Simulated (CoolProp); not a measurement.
The fluid at 298.15 K and 8.68 MPa (liquid) is heated at constant pressure to 421.7 K. The same conditions are run with several fluids, on thermodynamics alone (safety and materials aside).

The numbers come from the reference Helmholtz-energy equation of state of each fluid (CHF3 (R23): Penoncello 2003; R114: Platzer 1990; R1123: Akasaka 2020; nitrous oxide: Lemmon 2006) in CoolProp. The equations of Platzer and Polt are older, rougher fits.

Question: Rank CHF3 (R23), R114, R1123, nitrous oxide by heat (kJ/kg), highest first.

Answer: nitrous oxide (320), R1123 (236), CHF3 (R23) (222), R114 (131)

```csv
fluid,final density (kg/m³)
CHF3 (R23),209
R114,1070
R1123,283
nitrous oxide,127
```
